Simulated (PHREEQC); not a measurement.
Part of a PHREEQC output (Pitzer model, pitzer.dat) (species under 1e-09 mol/kgw left out):

```
Initial solution 1.

-----------------------------Solution composition------------------------------

	Elements           Molality       Moles

	B                 8.400e-04   8.400e-04
	Cl                6.400e-02   6.400e-02
	Mg                3.200e-02   3.200e-02
	Na                4.200e-04   4.200e-04

----------------------------Description of solution----------------------------

                                       pH  =   8.497      Charge balance
                                       pe  =   4.000
    Specific Conductance (µS/cm,  65°C)  = 13038
                        Density (g/cm³)  =   0.98313
                               Volume (L)  =   1.02032
                        Activity of water  =   0.998
                 Ionic strength (mol/kgw)  =   9.603e-02
                       Mass of water (kg)  =   1.000e+00
                 Total alkalinity (eq/kg)  =   4.200e-04
                       Temperature (°C)  =  65.00
                  Electrical balance (eq)  =   2.239e-13
 Percent error, 100*(Cat-|An|)/(Cat+|An|)  =   0.00
                               Iterations  =  14
                         Gamma iterations  =   3
                      Osmotic coefficient  =   0.86736
                         Density of water  =   0.98054
                                  Total H  = 1.110154e+02
                                  Total O  = 5.550916e+01

----------------------------Distribution of species----------------------------

                                                    MacInnes  MacInnes
                                MacInnes       Log       Log       Log    mole V
   Species          Molality    Activity  Molality  Activity     Gamma  cm³/mol

   OH-             5.783e-05   3.942e-05    -4.238    -4.404    -0.166     -3.59
   H+              4.076e-09   3.183e-09    -8.390    -8.497    -0.107      0.00
   H2O             5.551e+01   9.985e-01     1.744    -0.001     0.000     18.37
B             8.400e-04
   B(OH)3          6.264e-04   6.337e-04    -3.203    -3.198     0.005     41.26
   B(OH)4-         1.685e-04   1.146e-04    -3.773    -3.941    -0.167     (0)
   MgB(OH)4+       4.501e-05   3.402e-05    -4.347    -4.468    -0.122     (0)
   B3O3(OH)4-      3.416e-09   2.378e-09    -8.466    -8.624    -0.157     (0)
Cl            6.400e-02
   Cl-             6.400e-02   4.858e-02    -1.194    -1.314    -0.120     18.29
Mg            3.200e-02
   Mg+2            3.181e-02   1.184e-02    -1.497    -1.927    -0.429    -22.45
   MgOH+           1.486e-04   1.252e-04    -3.828    -3.902    -0.074     (0)
   MgB(OH)4+       4.501e-05   3.402e-05    -4.347    -4.468    -0.122     (0)
Na            4.200e-04
   Na+             4.200e-04   3.246e-04    -3.377    -3.489    -0.112      0.18

------------------------------Saturation indices-------------------------------

  Phase               SI** log IAP   log K(338 K,   1 atm)

  Bischofite       -8.66     -4.56    4.10  MgCl2:6H2O
  Borax           -15.24     -2.78   12.46  Na2(B4O5(OH)4):8H2O
  Boric_acid,s     -3.17     -3.20   -0.03  B(OH)3
  Brucite          -0.28    -10.74  -10.46  Mg(OH)2
  H2O(g)           -0.61     -0.00    0.61  H2O
  Halite           -6.42     -4.80    1.62  NaCl
  MgCl2_2H2O      -16.17     -4.56   11.62  MgCl2:2H2O
  MgCl2_4H2O      -10.73     -4.56    6.17  MgCl2:4H2O
  NaB5O8:5H2O     -16.88    -10.98    5.89  NaB5O8:5H2O
  NaBO2:4H2O       -7.76      1.81    9.57  NaBO2:4H2O

**For a gas, SI = log10(fugacity). Fugacity = pressure * phi / 1 atm.
  For ideal gases, phi = 1.
```

Task: What share of the B does its main species hold, and what mean charge does dissolved B carry?

Result: B(OH)3 holds 75 % of the B; over all its species the charge per B is -0.15.

Precipitation was switched off in this run. Complexes and solids missing from the database can't appear. Constants without temperature data keep their 25 °C values here. Rows of some solids may be left out of the saturation table. The pe isn't typed and stays at its default of 4, so the indices of metals, sulfur and redox gases mean little. Solids whose constants lack an enthalpy keep their 25 °C log K in the table.
